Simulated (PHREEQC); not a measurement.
# Metal-bearing waste water (model solution)

Dissolve 0.0097 mol/kgw FeCl3, 0.00017 mol/kgw MgSO4, 5e-05 mol/kgw NaF and 0.0073 mol/kgw NaCl at 25 °C. Closed to the air; pH follows from the charge balance.

All values are PHREEQC results (ion-association model, phreeqc.dat), not measurements.

Q: Give the saturation index SI = log(IAP/K) of Hematite (Fe2O3), Goethite (FeOOH), Fe(OH)3(a) (Fe(OH)3), Halite (NaCl), before anything precipitates. Which could form?

A: Hematite +11.99; Goethite +4.99; Fe(OH)3(a) -0.90; Halite -5.34. Supersaturated: Hematite, Goethite. (pH 2.37.)

Fluoro complexes past AlF4- and FeF3 are missing from the database.
